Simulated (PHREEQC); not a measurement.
0.22 mol of Quartz (SiO2) reacts with 1 kg of water at 60 °C by the database's rate law, with 0.78 m² per mol, salt factor 1. O2 is buffered at 0.21 atm. The system is closed to CO2. Precipitation was switched off in this run.

Base run: PHREEQC, ion-association model, phreeqc.dat. Each further column changes one thing. The table gives dissolved Si (mol/kgw).

| time (s) | base | surface area ten times larger | temperature from 60 to 75 °C |
|---|---|---|---|
| 400000 | 6.32e-8 | 6.31e-7 | 2.56e-7 |
| 1000000 | 1.58e-7 | 1.58e-6 | (withheld) |
| 1590000 | 2.51e-7 | 2.50e-6 | (withheld) |
| 2520000 | 3.98e-7 | 3.95e-6 | 1.61e-6 |
| 6340000 | 1.00e-6 | 9.85e-6 | 4.04e-6 |
| 1.59e7 | 2.50e-6 | 2.41e-5 | 1.01e-5 |
| 2.52e7 | 3.95e-6 | 3.73e-5 | 1.59e-5 |
| 4.00e7 | 6.25e-6 | 5.70e-5 | 2.49e-5 |
| 1.00e8 | 1.54e-5 | 0.000123 | 5.97e-5 |
| 2.52e8 | 3.73e-5 | (withheld) | 0.000135 |
| 4.00e8 | 5.70e-5 | (withheld) | 0.000195 |

What belongs in the gaps?


- 1000000, temperature from 60 to 75 °C: 6.40e-7
- 1590000, temperature from 60 to 75 °C: 1.02e-6
- 2.52e8, surface area ten times larger: 0.000222
- 4.00e8, surface area ten times larger: 0.000265

At this temperature some constants are extrapolated from 25 °C, and those without enthalpy data are left unchanged.
